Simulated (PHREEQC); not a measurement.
A PHREEQC input (ion-association model, phreeqc.dat):

```
SOLUTION 1
  temp 20
  units mg/L
  pH 6.24
  pe 0.6
  Na 4.11
  K 0.582
  Ca 1.28
  Mg 1.32
  Cl 3
  S(6) 9.68 as SO4
  Alkalinity 5.55 as HCO3
  Si 0.181 as SiO2
  Br 0.366
  Sr 0.00854
END
USE solution 8
EQUILIBRIUM_PHASES 1
  Celestite 0 0
  CO2(g) -3.4 10
END
```

It stops with these messages:

```
ERROR: Solution 8 not found.
```

The fault: USE names a solution that was never defined. The line should read `USE solution 1` where the input has `USE solution 8`. With the mend the run ends at pH 7.13 and ionic strength 0.000556 mol/kgw.
